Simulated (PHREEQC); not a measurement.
Consider water at 25 °C with 0.004 mol Cu(BF4)2 and 0.00053 mol FeCl3 per kg of water. Closed to the air; pH follows from the charge balance.

Model: ion-association model, wateq4f.dat, run in PHREEQC.

Question: Give the saturation index SI = log(IAP/K) of Goethite (FeOOH), CuF2:2H2O (CuF2:2H2O), before anything precipitates. Which could form?

Answer: Goethite +0.45; CuF2:2H2O -3.72. Supersaturated: Goethite. (pH 2.80.)

Real BF4- forms and hydrolyses slowly; the run takes it at equilibrium. Fluoro complexes past AlF4- and FeF3 are missing from the database.

A positive SI says that a solid can form, not how fast.
